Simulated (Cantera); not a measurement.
Input: 1 mol MgO, 6.9 mol Cl₂, 7.9 mol H₂.

Cantera equilibrium calculation (NASA polynomials, part measured and part estimated; ideal gas, pure solids and liquids). Candidate condensed phases: H₂O, Mg, MgCl₂, MgO, Mg(OH)₂; 22 gas species. Mutual solubility and eutectic melting of coexisting phases are not modelled. Condensed phases not in the tables: MgOHCl. Equilibrium is a limit: real reactors are often held back by kinetics, nucleation or transport.

Problem. What condenses at these points (T in K, P in Pa): (1023, 7700); (1698, 600); (1548, 100000); (1098, 46); (1698, 3.6); (948, 100000)?

Solution. 
| T (K) | P in Pa | condensed phases | Mg condensed (%) |
|---|---|---|---|
| 1023 | 7700 | MgCl₂ + MgO | 93.9 |
| 1698 | 600 | gas only | 0.0 |
| 1548 | 100000 | gas only | 0.0 |
| 1098 | 46 | MgO | 87.3 |
| 1698 | 3.6 | gas only | 0.0 |
| 948 | 100000 | MgCl₂ | 99.9 |
